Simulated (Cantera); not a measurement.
**Ignition delay**

Mixture: C₂H₄ : O₂ : N₂ = 1 : 2.5 : 9.4 (molar parts), equivalence ratio 1.2, at 5.00 bar, adiabatic and at constant pressure. Ignition delay is the time to a rise of 400 K.

Model: GRI-Mech 3.0 (53 species, 325 reactions), integrated in Cantera. GRI-Mech 3.0 was tuned for natural gas; its chemistry of ethylene as a main component is partial and can be far from experiment.

| T0 (K) | delay (ms) |
|---|---|
| 1298 | 0.0802 |
| 1348 | 0.0329 |
| 1398 | 0.0177 |
| 1448 | 0.0115 |
| 1498 | 0.00823 |
| 1548 | 0.00628 |

The apparent activation energy between 1448 and 1548 K is 110 kJ/mol.
